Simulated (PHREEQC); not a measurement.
0.018 mol of Pyrite (FeS2) reacts with 1 kg of water holding 70 mmol/kgw CaCl2 and 20 mmol/kgw KCl at 25 °C by the database's rate law, with log area -0.3 (m² per mol), exponents 0.67, 0.5 (O2) and -0.11 (H+). O2 is buffered at 0.21 atm. CO2 from the air is kept out. The run lets Gypsum, Fe(OH)3(a), Sylvite, Jarosite-K precipitate or redissolve, and no other solid.

The series has 16 steps of time (s), from 3120000 to 5.00e7.

Computed with PHREEQC (ion-association model, phreeqc.dat).

Task: Which solids form, in which order, and at which step of the series does each first stand?

Result: Fe(OH)3(a) from the start (pH 4.60), last present at time = 1.56e7 s; Jarosite-K from time = 1.56e7 s (pH 4.05).

Complexes and solids missing from the database can't appear.
